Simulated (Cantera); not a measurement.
A Cantera script and what it prints.

```python
import numpy as np
import cantera as ct

gas_names = """
    C CN CO CO2 C2 CCN CNC C2N2 C2O C3 C3O2 C4 C4N2 C5 N NCO NO NO2 NO3 N2 N2O O O2 O3 Si SiC SiC2 SiN
    SiO SiO2 Si2 Si2C Si2N Si3
""".split()
cond_names = """
    C(gr) Si(cr) Si(L) SiC(b) SiO2(Lqz) SiO2(hqz) SiO2(L) Si2N2O(s) Si3N4(a)
""".split()


# ... load() reads the species with a 1 bar reference pressure and builds the phases ...
atoms = {
    'SiC': {'Si': 1, 'C': 1},
    'CO2': {'C': 1, 'O': 2},
    'N2': {'N': 2},
}
top_T = {'C(gr)': 4500, 'SiC(b)': 3050, 'Si2N2O(s)': 2100, 'Si3N4(a)': 2400}  # K; cautious upper limits of use, not melting points


# ... equilibrate(T, P, feed) seeds the gas with the atoms and calls Mixture.equilibrate('TP', solver="vcs", rtol=1e-11, max_steps=5000) ...
results = []
feed = {'SiC': 1, 'CO2': 0.012, 'N2': 250}  # mol
P = 1000  # Pa
for T in [950, 1100, 1250, 1400, 1550, 1700, 1850]:
    mix = equilibrate(T, P, feed)
    results.append((T, P, feed, dict(zip(mix.species_names, mix.species_moles))))

top = {s: max(r[3][s] / sum(r[3][g] for g in gas_names) for r in results) for s in gas_names}
cols = sorted((s for s in top if top[s] > 1e-05), key=lambda s: -top[s])[:7]
seen = [c for c in cond_names if any(r[3].get(c, 0) > 1e-12 for r in results)]
print("log10 of partial pressures in bar; condensed amounts in mol")
print(f"{'T/K':>10s}" + "".join(f"{s[:9]:>10s}" for s in cols + seen))
for T, P, feed, n in results:
    ng = sum(n[g] for g in gas_names)
    print(f"{T:10.4g}" + "".join(f"{np.log10(max(n[s] / ng * P / 1e5, 1e-99)):10.3f}" for s in cols)
          + "".join(f"{n.get(c, 0):10.4g}" for c in seen))
```

Output:

```
log10 of partial pressures in bar; condensed amounts in mol
       T/K        N2        CO        Si       SiO     C(gr)    SiC(b) Si2N2O(s)  Si3N4(a)
       950    -2.000   -11.364   -23.525   -18.600     1.012         0     0.024    0.3173
      1100    -2.000    -8.880   -18.304   -14.202     1.012         0   0.02397    0.3174
      1250    -2.000    -7.001   -14.346   -10.877      1.01         0   0.02151     0.319
      1400    -2.000    -6.019   -11.245    -8.605         0    0.9881         0  0.003959
      1550    -2.000    -6.054    -8.753    -7.111         0    0.9899         0  0.002694
      1700    -2.000    -6.117    -7.098    -6.707         0    0.9929         0         0
      1850    -2.000    -6.030    -6.388    -7.577         0    0.9883         0         0
```

Cantera equilibrium calculation (NASA polynomials, part measured and part estimated; ideal gas, pure solids and liquids). N2 is the only nitrogen source here; it is nearly inert below about 1500 K, so the nitride shown seldom forms there in practice. Mutual solubility and eutectic melting of coexisting phases are not modelled.
